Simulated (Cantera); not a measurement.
Standard-state values (1 bar) from the NASA 1993 polynomials, evaluated with Cantera. Values are per mole of reaction as written; species without (g) are pure solids or liquids, kept so even where they would boil at 1 bar.

2 NF3(g) + 4 Li2O → 3 F2(g) + 8 Li + 2 NO2(g)

```
T (K)  ΔH° (kJ)  ΔS° (J/K)  ΔG° (kJ)  log10 K  condensed phases
-----  --------  ---------  --------  -------  ----------------
300      2726.7      648.6    2532.1  -440.87    Li2O(s), Li(s)
1073     2736.8      695.4    1990.6   -96.90    Li2O(s), Li(l)
1148     2731.7      690.8    1938.7   -88.21    Li2O(s), Li(l)
1223     2726.0      686.0    1887.0   -80.59    Li2O(s), Li(l)
1298        [?]        [?]       [?]      [?]    Li2O(s), Li(l)
1373     2713.6      676.5    1784.8   -67.90    Li2O(s), Li(l)
1448        [?]        [?]       [?]      [?]    Li2O(s), Li(l)
```

Task: What belongs in the gaps?

Result: 
- 1298, ΔH° (kJ): 2720.0
- 1298, ΔS° (J/K): 681.2
- 1298, ΔG° (kJ): 1835.8
- 1298, log10 K: -73.87
- 1448, ΔH° (kJ): 2707.1
- 1448, ΔS° (J/K): 671.8
- 1448, ΔG° (kJ): 1734.3
- 1448, log10 K: -62.56
